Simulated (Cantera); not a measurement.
Feed: 1 mol TEOS, 0.98 mol O3, 7.3 mol H2.

These are equilibrium values from Cantera (NASA tables, ideal gas, pure condensed phases), not measurements of a reactor. Candidate condensed phases: C, C6H6, C7H8, C8H18, H2O, Si, SiC, SiO2; 123 gas species. The feed counts by its element totals alone. Mutual solubility and eutectic melting of coexisting phases are not modelled. The tables hold silica as quartz up to 1696 K and as liquid above; real silica turns to tridymite and cristobalite and melts near 1996 K. The numbers say what is thermodynamically allowed, not how fast it happens.

Stable condensed phases, one row left out:

```
T in K \ P in Pa
              5     26    140    710   3700  19000 100000
   1675       A      A      A      A      A      A      B
   1600       A      A      A      A      A      A      C
   1525       A      A      A      A      A      C      C
   1375       A      A      A      A      C      C      C
   1300       A      A      A      C      C      C      C
   1225       A      A      C      C      C      C      C
   1150       A      C      C      C      C      C      C
   1075       C      C      C      C      C      C      C
   1000       C      C      C      C      C      C      C
    925       C      C      C      C      C      C      C
```

A: C + SiC; B: C + SiC + SiO2; C: C + SiO2.

Q: Give the row for 1450 K.

A: 5: C + SiC; 26: C + SiC; 140: C + SiC; 710: C + SiC; 3700: C + SiC + SiO2; 19000: C + SiO2; 100000: C + SiO2.
